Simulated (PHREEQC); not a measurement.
PHREEQC input (ion-association model, wateq4f.dat):

```
SOLUTION 1
  temp 81
  units mol/kgw
  pH 7 charge
  N(5) 0.07
  Na 0.07
  B 0.00025
  Br 0.022
  Zn 0.011
END
```

Output (species under 1e-10 mol/kgw left out):

```
Initial solution 1.

-----------------------------Solution composition------------------------------

	Elements           Molality       Moles

	B                 2.500e-04   2.500e-04
	Br                2.200e-02   2.200e-02
	N(5)              7.000e-02   7.000e-02
	Na                7.000e-02   7.000e-02
	Zn                1.100e-02   1.100e-02

----------------------------Description of solution----------------------------

                                       pH  =   4.891      Charge balance
                                       pe  =   4.000
                        Activity of water  =   0.997
                 Ionic strength (mol/kgw)  =   1.029e-01
                       Mass of water (kg)  =   1.000e+00
                 Total alkalinity (eq/kg)  =   4.439e-13
                       Temperature (°C)  =  81.00
                  Electrical balance (eq)  =   1.256e-11
 Percent error, 100*(Cat-|An|)/(Cat+|An|)  =   0.00
                               Iterations  =   7
                                  Total H  = 1.110132e+02
                                  Total O  = 5.571698e+01

----------------------------Distribution of species----------------------------

                                               Log       Log       Log    mole V
   Species          Molality    Activity  Molality  Activity     Gamma  cm³/mol

   H+              1.590e-05   1.284e-05    -4.799    -4.891    -0.093      0.00
   OH-             2.693e-08   1.982e-08    -7.570    -7.703    -0.133     (0)
   H2O             5.551e+01   9.971e-01     1.744    -0.001     0.000     18.55
B             2.500e-04
   H3BO3           2.500e-04   2.560e-04    -3.602    -3.592     0.010     (0)
   H2BO3-          3.783e-08   2.712e-08    -7.422    -7.567    -0.144     (0)
Br            2.200e-02
   Br-             2.198e-02   1.662e-02    -1.658    -1.779    -0.121     (0)
   ZnBr+           2.275e-05   1.720e-05    -4.643    -4.764    -0.121     (0)
   ZnBr2           1.111e-07   1.138e-07    -6.954    -6.944     0.010     (0)
N(5)          7.000e-02
   NO3-            7.000e-02   5.088e-02    -1.155    -1.293    -0.139     (0)
Na            7.000e-02
   Na+             7.000e-02   5.306e-02    -1.155    -1.275    -0.120     (0)
Zn            1.100e-02
   Zn+2            1.096e-02   3.935e-03    -1.960    -2.405    -0.445     (0)
   ZnBr+           2.275e-05   1.720e-05    -4.643    -4.764    -0.121     (0)
   ZnOH+           1.584e-05   1.197e-05    -4.800    -4.922    -0.121     (0)
   ZnBr2           1.111e-07   1.138e-07    -6.954    -6.944     0.010     (0)
   Zn(OH)2         2.918e-10   2.988e-10    -9.535    -9.525     0.010     (0)

------------------------------Saturation indices-------------------------------

  Phase               SI** log IAP   log K(354 K,   1 atm)

  H2(g)           -17.78    -21.14   -3.35  H2
  H2O(g)           -0.29     -0.00    0.29  H2O
  O2(g)           -31.79    -34.89   -3.11  O2
  Zincite(c)       -1.23      7.38    8.61  ZnO
  Zn(NO3)2:6H2O    -9.08     -5.00    4.08  Zn(NO3)2:6H2O
  Zn(OH)2-a        -5.07      7.38   12.45  Zn(OH)2
  Zn(OH)2-b        -4.37      7.38   11.75  Zn(OH)2
  Zn(OH)2-c        -4.82      7.38   12.20  Zn(OH)2
  Zn(OH)2-e        -4.12      7.38   11.50  Zn(OH)2
  Zn(OH)2-g        -4.33      7.38   11.71  Zn(OH)2
  ZnBr2:2H2O      -10.31     -5.97    4.34  ZnBr2:2H2O
  ZnMetal         -31.90    -10.41   21.49  Zn
  ZnO(a)           -3.93      7.38   11.31  ZnO

**For a gas, SI = log10(fugacity). Fugacity = pressure * phi / 1 atm.
  For ideal gases, phi = 1.
```

This is a speciation only: nothing precipitates in the calculation. Species that the database lacks are ignored. At this temperature some constants are extrapolated from 25 °C, and those without enthalpy data are left unchanged. Rows of some solids may be left out of the saturation table. The pe isn't typed and stays at its default of 4, so the indices of metals, sulfur and redox gases mean little. Solids whose constants lack an enthalpy keep their 25 °C log K in the table.
